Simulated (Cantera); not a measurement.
An adiabatic, constant-pressure homogeneous reactor starts with 21.1 % CH3OH, 13.2 % O2, 49.6 % N2, 16.1 % H2O, at 1350 K and 1.68 atm.

Model: GRI-Mech 3.0 (53 species, 325 reactions), integrated in Cantera. GRI-Mech 3.0 was tuned for natural gas; its chemistry of methanol as a main component is partial and can be far from experiment.

Question: Predict: time of steepest temperature rise; temperature at 0.400 s; equilibrium temperature; x(O2) at 0.400 s; x(H2O) at 0.400 s; x(H2O2) at 0.400 s; x(CH2O) at 0.400 s.

Answer: 
```json
{
  "time_of_steepest_temperature_rise": "0.406 ms",
  "temperature at 0.400 s": "2210 K",
  "equilibrium_temperature": "2210 K",
  "x(O2) at 0.400 s": "2.72e-6 (gas-phase equilibrium 2.72e-6)",
  "x(H2O) at 0.400 s": "0.287 (gas-phase equilibrium 0.287)",
  "x(H2O2) at 0.400 s": "2.16e-9 (gas-phase equilibrium 2.16e-9)",
  "x(CH2O) at 0.400 s": "1.36e-8 (gas-phase equilibrium 1.36e-8)"
}
```
